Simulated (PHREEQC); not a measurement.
Predominance of Mn at 25 °C: total Mn 0.0002 mol/kgw, S(6) 0.0018, in an inert sodium salt; pH is set by adding NaOH or an inert acid, and the ionic strength runs from 0.11 to 0.63 mol/kgw over the map. No CO2 enters from the air. The second axis is log10 of total C(4) in mol/kgw; Mn is present as Mn(2), closed to oxygen. The run lets Rhodochrosite, Pyrochroite precipitate or redissolve, and no other solid.  Each point names the form that holds most of the Mn.

Computed with PHREEQC (ion-association model, wateq4f.dat).

```
log total C(4) | pH from 4 to 13 in steps of 0.75
    -1 | 1  1  1  3  3  3  3  3  3  3  3  2  2
  -1.5 | 1  1  1  3  3  3  3  3  3  3  3  2  2
    -2 | 1  1  1  3  3  3  3  3  3  3  3  2  2
  -2.5 | 1  1  1  1  3  3  3  3  3  3  3  2  2
    -3 | 1  1  1  1  3  3  3  3  3  3  2  2  2
  -3.5 | 1  1  1  1  1  3  3  3  3  3  2  2  2
    -4 | 1  1  1  1  1  1  1  1  3  2  2  2  2
  -4.5 | 1  1  1  1  1  1  1  1  2  2  2  2  2
    -5 | 1  1  1  1  1  1  1  1  2  2  2  2  2
  -5.5 | 1  1  1  1  1  1  1  1  2  2  2  2  2
    -6 | 1  1  1  1  1  1  1  1  2  2  2  2  2
  -6.5 | 1  1  1  1  1  1  1  1  2  2  2  2  2
    -7 | 1  1  1  1  1  1  1  1  2  2  2  2  2
```

Key: 1 = Mn+2, 2 = Pyrochroite (solid), 3 = Rhodochrosite (solid).

Phases and species missing from the database can't appear, and slow reactions may keep a real system off this map.
